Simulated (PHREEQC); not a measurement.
A solution holds 0.12 mol/kgw NaH2PO4, 0.00022 mol/kgw Na2CO3 and 0.087 mol/kgw NaCl, at 25 °C. Closed to the air; pH follows from the charge balance.

All values are PHREEQC results (ion-association model, phreeqc.dat), not measurements.

No solid was allowed to form.

Question: Estimate the pH.

Answer: pH 4.58.

Question: In which forms is C present?

Answer: CO2 98 %, HCO3- 2.3 % of the C.
